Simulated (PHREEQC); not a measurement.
A solution holds 140 mmol/kgw KOH and 1 mmol/kgw H4SiO4, at 20 °C. Closed to the air; pH follows from the charge balance.

Model: ion-association model, phreeqc.dat, run in PHREEQC.

Q: Give the saturation index SI = log(IAP/K) of Chalcedony (SiO2), Quartz (SiO2), before anything precipitates. Which could form?

A: Chalcedony -3.19; Quartz -2.74. All of them are undersaturated. (pH 13.18.)
